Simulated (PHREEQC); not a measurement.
## Spent oxide etchant: speciation

Make-up at 25 °C: 0.014 mol/kgw HF, 5.8e-05 mol/kgw H2SiF6, 0.012 mol/kgw HBF4 and 8.7e-05 mol/kgw HCl. Closed to the air; pH follows from the charge balance.

All values are PHREEQC results (ion-association model, phreeqc.dat), not measurements.

**Question.** Give the saturation index SI = log(IAP/K) of Quartz (SiO2), Chalcedony (SiO2), before anything precipitates. Which could form?

**Answer.** Quartz -4.27; Chalcedony -4.70. All of them are undersaturated. (pH 1.93.)

SiF6-2 is the database's only silicon fluoride. Real BF4- forms and hydrolyses slowly; the run takes it at equilibrium.
